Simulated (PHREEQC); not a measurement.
**Brine: an equilibrium model**

Consider water at 25 °C with 0.98 mol HCl and 0.011 mol K2SO4 per kg of water. Closed to the air; pH follows from the charge balance.

All values are PHREEQC results (Pitzer model, pitzer.dat), not measurements.

Each row changes one thing in this solution. This is a speciation only: nothing precipitates in the calculation.

```
case                             pH  HSO4- (mol/kgw)  SO4-2 (mol/kgw)  SI of Arcanite (K2SO4)
----------------------------  -----  ---------------  ---------------  ----------------------
as made                       -0.02          0.00856          0.00244                   -5.83
0.028 mol/kgw Sr(OH)2 added    0.01          0.00854          0.00246                   -5.84
diluted 5-fold with water         …          0.00167         0.000528                   -7.14
HCl left out                   7.10          5.06e-8           0.0110                   -3.86
temperature from 25 to 80 °C      …           0.0102         0.000820                   -6.86
temperature from 25 to 30 °C  -0.01          0.00877          0.00223                   -5.94
```

Question: Fill in the missing entries.

Answer: 
- diluted 5-fold with water, pH: 0.80
- temperature from 25 to 80 °C, pH: 0.07

Some of these states are supersaturated (in Celestite, for instance). In brines, pH and single-ion activities rest on the MacInnes convention. Constants without temperature data keep their 25 °C values here.
